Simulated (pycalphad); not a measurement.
An equivalent pycalphad script:

```python
from pycalphad import Database, equilibrium, calculate, variables as v
import numpy as np
db = Database('COST507.tdb')
comps = ['AL', 'SI', 'C', 'VA']
phases = ['AL4C3', 'AL4SIC4', 'AL8SIC7', 'CSI', 'DIAMOND_A4', 'FCC_A1', 'GRAPHITE', 'LIQUID']
eq = equilibrium(db, comps, phases, {v.X('SI'): 0.026, v.X('C'): 0.0078, v.T: np.arange(1850, 499, -40), v.P: 101325, v.N: 1}, output=['HM', 'SM'])
```

Source of the numbers: pycalphad with the COST 507 light-alloy database (1999); pressure 1 atm. The data set is of 1999 and partly superseded. Phase fractions are per mole of atoms.

Results at three of the temperatures:

```
T = 1330.00 K, P = 101325 Pa, N = 1 mol of atoms
G = -69353 J/mol, H = 41138 J/mol, S = 83.08 J/(mol K)  (SER reference)
chemical potentials (J/mol): Al -68838, Si -88855, C -68121
phase             fraction      x(Al)      x(Si)       x(C)
LIQUID              0.9818     0.9735     0.0265   9.06e-06
AL4C3               0.0182     0.5704   0.000984     0.4286
```

```
T = 970.00 K, P = 101325 Pa, N = 1 mol of atoms
G = -41150 J/mol, H = 29737 J/mol, S = 73.08 J/(mol K)  (SER reference)
chemical potentials (J/mol): Al -40693, Si -49181, C -70994
phase             fraction      x(Al)      x(Si)       x(C)
LIQUID              0.9822     0.9747     0.0253   1.96e-09
AL8SIC7             0.0178     0.5000     0.0625     0.4375
```

```
T = 570.00 K, P = 101325 Pa, N = 1 mol of atoms
G = -18893 J/mol, H = 6474 J/mol, S = 44.51 J/(mol K)  (SER reference)
chemical potentials (J/mol): Al -18617, Si -12833, C -73338
phase             fraction      x(Al)      x(Si)       x(C)
FCC_A1              0.9578     0.9995    0.00054      1e-14
DIAMOND_A4          0.0244   3.46e-10     1.0000      1e-14
AL8SIC7             0.0178     0.5000     0.0625     0.4375
```

Changes of the phase set, refined by bisection:

```tsv
T (K)	phases above	phases below
1114.2	AL4C3 + LIQUID	AL4C3 + AL8SIC7 + LIQUID
1104.6	AL4C3 + AL8SIC7 + LIQUID	AL8SIC7 + LIQUID
917.7	AL8SIC7 + LIQUID	AL8SIC7 + FCC_A1 + LIQUID
877.7	AL8SIC7 + FCC_A1 + LIQUID	AL4SIC4 + FCC_A1 + LIQUID
850.1	AL4SIC4 + FCC_A1 + LIQUID	AL4SIC4 + DIAMOND_A4 + FCC_A1
698 ± 1	AL4SIC4 + DIAMOND_A4 + FCC_A1	AL8SIC7 + DIAMOND_A4 + FCC_A1
```

Database names, with the compositions (at.%) that they take in these runs: AL4C3: Al 57 C 43; AL8SIC7: Al 50 C 44 Si 6; AL4SIC4: Al 44 C 44 Si 11. FCC_A1 is fcc; DIAMOND_A4 is diamond (Si).
